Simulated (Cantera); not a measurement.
Mixture: C2H4 : O2 : N2 = 1 : 3 : 20.4 (molar parts), equivalence ratio 1.0, at 1000000 Pa, adiabatic and at constant pressure. Ignition delay is the time to a rise of 400 K.

Cantera simulation using GRI-Mech 3.0 (53 species, 325 reactions); the numbers are that mechanism's predictions, not measurements. GRI-Mech 3.0 was tuned for natural gas; its chemistry of ethylene as a main component is partial and can be far from experiment.

Question: What does this change do: N2 20.4 to 7.5 parts?

Answer: 
```
quantity                                                before       after
--------------------------------------------------  ----------  ----------
delay at 1050 K                                        51.6 ms     20.6 ms
delay at 1200 K                                        1.24 ms    0.768 ms
delay at 1350 K                                        42.9 µs     31.9 µs
delay at 1500 K                                        7.69 µs     4.77 µs
apparent activation energy between 1425 and 1575 K  130 kJ/mol  150 kJ/mol
```

Question: What does this change do: N2 20.4 to 49 parts?

Answer: 
```csv
quantity,before,after
delay at 1050 K,51.6 ms,93.0 ms
delay at 1200 K,1.24 ms,1.68 ms
delay at 1350 K,42.9 µs,62.1 µs
delay at 1500 K,7.69 µs,19.1 µs
apparent activation energy between 1425 and 1575 K,130 kJ/mol,86 kJ/mol
```
